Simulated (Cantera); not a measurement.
Predominance diagram of Ti at 1225 K against the partial pressures of O2 and CO (log10, bar). Source: NASA polynomial tables (part measured, part estimated), evaluated in Cantera. Candidates: Ti(β), TiC(s), TiO(s), TiO2(rutile), Ti2O3(s), Ti3O5(s), Ti4O7(s). Only these pure phases compete in this equilibrium. TiC, TiO: taken at fixed stoichiometry. Not in the tables: Magnéli phases beyond Ti4O7, TiC-TiO solid solutions.

**Question.** Which phase is stable at these pairs, and which metal-bearing vapour leads over it? (-23.5, -7); (-17.6, -1.7); (-12.9, -5.7); (-4.7, -7); (-21.1, -8.3); (-5.9, -11); (-16.4, -0.3)

**Answer.** 
```json
[
 {"log p(O2)": "-23.5", "log p(CO)": "-7", "phase": "Ti3O5(s)", "chief vapour": "TiO", "log p (bar)": "-16.8"},
 {"log p(O2)": "-17.6", "log p(CO)": "-1.7", "phase": "TiO2(rutile)", "chief vapour": "TiO2", "log p (bar)": "-16.8"},
 {"log p(O2)": "-12.9", "log p(CO)": "-5.7", "phase": "TiO2(rutile)", "chief vapour": "TiO2", "log p (bar)": "-16.8"},
 {"log p(O2)": "-4.7", "log p(CO)": "-7", "phase": "TiO2(rutile)", "chief vapour": "TiO2", "log p (bar)": "-16.8"},
 {"log p(O2)": "-21.1", "log p(CO)": "-8.3", "phase": "Ti4O7(s)", "chief vapour": "TiO2", "log p (bar)": "-16.9"},
 {"log p(O2)": "-5.9", "log p(CO)": "-11", "phase": "TiO2(rutile)", "chief vapour": "TiO2", "log p (bar)": "-16.8"},
 {"log p(O2)": "-16.4", "log p(CO)": "-0.3", "phase": "TiO2(rutile)", "chief vapour": "TiO2", "log p (bar)": "-16.8"}
]
```
